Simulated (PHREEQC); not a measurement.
Model water analysis in mg/kgw, 25 °C, pH 8.08, pe 8.4: Na 2440; K 877; Ca 52.5; Mg 374; Cl 8760; S(6) as SO4 519; Alkalinity as HCO3 242; Ba 2.75; Cd 220.

Valence states are taken as typed.

Equilibrium calculation in PHREEQC: ion-association model, wateq4f.dat.

No solid was allowed to form.

Problem. Estimate the activity of water, charge-balance error.

Solution. activity of water 0.993; charge-balance error -23.1 %.

Problem. In which forms is Cd present?

Solution. CdCl+ 56 %, CdCl2 28 %, Cd+2 8.4 %, CdCl3- 4.3 %, CdOHCl 1.9 %, CdSO4 0.7 % of the Cd.

The solution is supersaturated, for example in Otavite, Barite, so a real one may precipitate; this is no full list. Species that the database lacks are ignored.
